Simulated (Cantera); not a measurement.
Carbothermic reduction: Fe2O3 + CO

Charge: 1 mol Fe2O3, a varied amount of CO, held at 4.60 mbar.

Method: chemical equilibrium by Gibbs-energy minimisation in Cantera with the NASA 1993 tables (ideal gas, pure condensed phases). Candidate condensed phases: C, Fe, Fe(CO)5, FeO, Fe2O3, Fe3O4; 15 gas species. Each liquid is taken as pure. Mutual solubility and eutectic melting of coexisting phases are not modelled. The tables' stoichiometric FeO is somewhat more stable than real wüstite, so its field is too wide. FeO: taken at fixed stoichiometry. Kinetics and transport are ignored.

Task: Map the stable condensed phases over T = 1477, 1577, 1677, 1777, 1877, 1977, 2077, 2177, 2277 °C and n(CO) in mol = 0.89, 3.4, 5.9, 8.5, 11, 13, 16.

Result: 
```
T in °C \ n(CO) in mol
         0.89  3.4  5.9  8.5   11   13   16
   2277     A    A    A    A    A    A    A
   2177     B    A    A    A    A    A    A
   2077     B    B    A    A    A    A    A
   1977     B    B    B    A    A    A    A
   1877     B    B    B    B    B    B    A
   1777     B    B    B    B    B    B    B
   1677     B    B    B    B    B    B    B
   1577     C    B    B    B    B    D    D
   1477     C    B    B    B    D    D    D
```
A: gas only; B: FeO; C: FeO + Fe3O4; D: Fe + FeO.
